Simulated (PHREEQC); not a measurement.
A made-up water analysis in mg/kgw, 78 °C, pH 3.73: Na 1510; K 76.5; Ca 228; Mg 260; Cl 1270; S(6) as SO4 3000; Br 24.4; Li 0.155.

Valence states are taken as typed.

Computed with PHREEQC (Pitzer model, pitzer.dat).

Give the saturation index SI = log(IAP/K) of Epsomite (MgSO4:7H2O), Halite (NaCl), Sylvite (KCl), Hexahydrite (MgSO4:6H2O), Gypsum (CaSO4:2H2O), Thenardite (Na2SO4), Glauberite (Na2Ca(SO4)2), before anything precipitates. Which could form?

Epsomite -3.24; Halite -4.51; Sylvite -5.69; Hexahydrite -3.10; Gypsum -0.36; Thenardite -4.23; Glauberite -3.80. All of them are undersaturated. (pH 3.73.)

Constants without temperature data keep their 25 °C values here.
